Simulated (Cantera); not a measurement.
A closed system holds: 1 mol Fe3O4, 0.31 mol Cl2, 0.072 mol N2.

These are equilibrium values from Cantera (NASA tables, ideal gas, pure condensed phases), not measurements of a reactor. Candidate condensed phases: Fe, FeCl2, FeCl3, FeO, Fe2O3, Fe3O4; 19 gas species. Mutual solubility and eutectic melting of coexisting phases are not modelled. Condensed phases not in the tables: FeOCl. The numbers say what is thermodynamically allowed, not how fast it happens.

Stable condensed phases, one row left out:

```
T in K \ P in Pa
            1000    2000    4000    7900   16000   32000   63000  130000  250000  500000 1000000
   1675        A       A       A       A       A       A       A       B       B       B       B
   1600        A       A       A       A       A       B       B       B       B       B       B
   1525        A       A       B       B       B       B       B       B       B       B       B
   1450        B       B       B       B       B       B       B       B       B       B       B
   1375        B       B       B       B       B       B       B       B       B       B       C
   1300        B       B       B       B       B       B       B       B       B       C       C
   1150        B       B       B       B       B       B       B       C       C       C       C
   1075        B       B       B       B       B       C       C       C       C       C       C
   1000        B       B       B       C       C       C       C       C       C       C       C
    925        B       C       C       C       C       C       C       C       C       C       C
    850        C       C       C       C       C       C       C       C       C       C       C
    775        C       C       C       C       C       C       C       C       C       C       C
    700        C       C       C       C       C       C       C       C       C       C       C
```

A: Fe3O4; B: Fe2O3 + Fe3O4; C: FeCl2 + Fe2O3 + Fe3O4.

Task: Give the row for 1225 K.

Result: 1000: Fe2O3 + Fe3O4; 2000: Fe2O3 + Fe3O4; 4000: Fe2O3 + Fe3O4; 7900: Fe2O3 + Fe3O4; 16000: Fe2O3 + Fe3O4; 32000: Fe2O3 + Fe3O4; 63000: Fe2O3 + Fe3O4; 130000: Fe2O3 + Fe3O4; 250000: FeCl2 + Fe2O3 + Fe3O4; 500000: FeCl2 + Fe2O3 + Fe3O4; 1000000: FeCl2 + Fe2O3 + Fe3O4.
